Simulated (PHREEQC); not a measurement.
PHREEQC input (ion-association model, wateq4f.dat):

```
SOLUTION 1
  temp 55
  units mmol/kgw
  pH 7 charge
  B 64
  F 256
  Cu(2) 32
  Cl 0.22
  Na 0.22
END
```

Output (species under 1e-10 mol/kgw left out):

```
Initial solution 1.

-----------------------------Solution composition------------------------------

	Elements           Molality       Moles

	B                 6.400e-02   6.400e-02
	Cl                2.200e-04   2.200e-04
	Cu(2)             3.200e-02   3.200e-02
	F                 2.560e-01   2.560e-01
	Na                2.200e-04   2.200e-04

----------------------------Description of solution----------------------------

                                       pH  =   2.773      Charge balance
                                       pe  =   4.000
                        Activity of water  =   0.998
                 Ionic strength (mol/kgw)  =   9.654e-02
                       Mass of water (kg)  =   1.000e+00
                 Total alkalinity (eq/kg)  =  -1.920e-01
                       Temperature (°C)  =  55.00
                  Electrical balance (eq)  =   6.277e-14
 Percent error, 100*(Cat-|An|)/(Cat+|An|)  =   0.00
                               Iterations  =  10
                                  Total H  = 1.110376e+02
                                  Total O  = 5.551878e+01

----------------------------Distribution of species----------------------------

                                               Log       Log       Log    mole V
   Species          Molality    Activity  Molality  Activity     Gamma  cm³/mol

   H+              2.059e-03   1.686e-03    -2.686    -2.773    -0.087      0.00
   H2O             5.551e+01   9.981e-01     1.744    -0.001     0.000     18.28
B             6.400e-02
   BF4-            5.689e-02   4.186e-02    -1.245    -1.378    -0.133     (0)
   BF3OH-          3.681e-03   2.708e-03    -2.434    -2.567    -0.133     (0)
   H3BO3           2.019e-03   2.064e-03    -2.695    -2.685     0.010     (0)
   BF2(OH)2-       1.406e-03   1.034e-03    -2.852    -2.985    -0.133     (0)
   BF(OH)3-        3.459e-06   2.545e-06    -5.461    -5.594    -0.133     (0)
   H2BO3-          1.575e-09   1.159e-09    -8.803    -8.936    -0.133     (0)
Cl            2.200e-04
   Cl-             1.961e-04   1.482e-04    -3.708    -3.829    -0.122     (0)
   CuCl+           2.390e-05   1.818e-05    -4.622    -4.740    -0.119     (0)
   CuCl2           1.900e-09   1.943e-09    -8.721    -8.712     0.010     (0)
Cu(2)         3.200e-02
   Cu+2            3.113e-02   1.200e-02    -1.507    -1.921    -0.414     (0)
   CuF+            8.456e-04   6.528e-04    -3.073    -3.185    -0.112     (0)
   CuCl+           2.390e-05   1.818e-05    -4.622    -4.740    -0.119     (0)
   CuOH+           9.338e-08   7.106e-08    -7.030    -7.148    -0.119     (0)
   Cu2(OH)2+2      9.315e-08   3.308e-08    -7.031    -7.480    -0.450     (0)
   CuCl2           1.900e-09   1.943e-09    -8.721    -8.712     0.010     (0)
F             2.560e-01
   BF4-            5.689e-02   4.186e-02    -1.245    -1.378    -0.133     (0)
   HF              1.018e-02   1.041e-02    -1.992    -1.982     0.010     (0)
   BF3OH-          3.681e-03   2.708e-03    -2.434    -2.567    -0.133     (0)
   F-              3.091e-03   2.328e-03    -2.510    -2.633    -0.123     (0)
   BF2(OH)2-       1.406e-03   1.034e-03    -2.852    -2.985    -0.133     (0)
   CuF+            8.456e-04   6.528e-04    -3.073    -3.185    -0.112     (0)
   HF2-            1.408e-04   1.061e-04    -3.851    -3.974    -0.123     (0)
   H2F2            8.828e-05   9.026e-05    -4.054    -4.044     0.010     (0)
   BF(OH)3-        3.459e-06   2.545e-06    -5.461    -5.594    -0.133     (0)
   NaF             2.228e-07   2.278e-07    -6.652    -6.642     0.010     (0)
Na            2.200e-04
   Na+             2.198e-04   1.701e-04    -3.658    -3.769    -0.111     (0)
   NaF             2.228e-07   2.278e-07    -6.652    -6.642     0.010     (0)

------------------------------Saturation indices-------------------------------

  Phase               SI** log IAP   log K(328 K,   1 atm)

  Atacamite        -5.44      0.65    6.09  Cu2(OH)3Cl
  Cu(OH)2          -3.99      3.62    7.62  Cu(OH)2
  CuF2             -5.67     -7.19   -1.51  CuF2
  CuF2:2H2O        -2.39     -7.19   -4.79  CuF2:2H2O
  H2(g)           -13.55    -16.81   -3.27  H2
  H2O(g)           -0.81     -0.00    0.80  H2O
  Halite           -9.24     -7.60    1.64  NaCl
  Melanothallite  -12.48     -9.58    2.90  CuCl2
  O2(g)           -46.91    -49.96   -3.05  O2
  Tenorite         -2.97      3.62    6.60  CuO

**For a gas, SI = log10(fugacity). Fugacity = pressure * phi / 1 atm.
  For ideal gases, phi = 1.
```

No solid was allowed to form. Species that the database lacks are ignored. Constants without temperature data keep their 25 °C values here. Real BF4- forms and hydrolyses slowly; the run takes it at equilibrium. Rows of some solids may be left out of the saturation table. The pe isn't typed and stays at its default of 4, so the indices of metals, sulfur and redox gases mean little. Solids whose constants lack an enthalpy keep their 25 °C log K in the table.
